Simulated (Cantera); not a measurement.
Charge: 1 mol SiC, 0.026 mol C, 1 mol N2.

Method: chemical equilibrium by Gibbs-energy minimisation in Cantera with the NASA 1993 tables (ideal gas, pure condensed phases). Candidate condensed phases: C, Si, SiC, Si3N4; 20 gas species. Kinetics and transport are ignored.

Stable condensed phases, one row left out:

```
T in K \ P in Pa
               1      10     100    1000   10000  100000 1000000
   2925        A       A       A       B       B       C       C
   2825        A       A       A       B       C       C       C
   2725        A       A       B       B       C       C       C
   2625        A       B       B       B       C       C       C
   2525        A       B       B       C       C       C       C
   2425        B       B       B       C       C       C       C
   2325        B       B       C       C       C       C       C
   2225        B       B       C       C       C       C       C
   2125        B       C       C       C       C       C       C
   2025        C       C       C       C       C       C       C
   1925        C       C       C       C       C       C       D
   1825        C       C       C       C       C       C       D
   1625        C       C       C       C       C       D       D
```

A: gas only; B: C; C: C + SiC; D: C + Si3N4.

Give the row for 1725 K.

1: C + SiC; 10: C + SiC; 100: C + SiC; 1000: C + SiC; 10000: C + SiC; 100000: C + SiC; 1000000: C + Si3N4.
